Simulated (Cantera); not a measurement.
Input: 1 mol SiCl₄, a varied amount of N₂O, 45 mol H₂, held at 0.280 bar.

Cantera equilibrium calculation (NASA polynomials, part measured and part estimated; ideal gas, pure solids and liquids). Candidate condensed phases: H₂O, NH₄Cl, Si, SiO₂, Si₂N₂O, Si₃N₄; 47 gas species. Mutual solubility and eutectic melting of coexisting phases are not modelled. The tables' values for SiCl₃ are old estimates. The tables hold silica as quartz up to 1696 K and as liquid above; real silica turns to tridymite and cristobalite and melts near 1996 K. Rates play no part.

Stable condensed phases, one row left out:

```
T in K \ n(N₂O) in mol
         0.89  1.3  1.7  2.1  2.6    3  3.4  3.8  4.2  4.7  5.1
   1948     A    B    B    B    B    B    B    B    B    B    B
   1748     C    C    B    B    B    B    B    B    B    B    B
   1648     C    C    C    B    B    B    B    B    B    B    B
   1548     C    C    C    B    B    B    B    B    B    B    B
   1448     C    C    C    B    B    B    B    B    B    B    B
   1348     C    C    C    B    B    B    B    B    B    B    B
   1248     C    C    C    B    B    B    B    B    B    B    B
   1148     C    C    C    B    B    B    B    B    B    B    B
```

A: gas only; B: SiO₂; C: SiO₂ + Si₂N₂O.

Task: Give the row for 1848 K.

Result: 0.89: gas only; 1.3: SiO₂; 1.7: SiO₂; 2.1: SiO₂; 2.6: SiO₂; 3: SiO₂; 3.4: SiO₂; 3.8: SiO₂; 4.2: SiO₂; 4.7: SiO₂; 5.1: SiO₂.
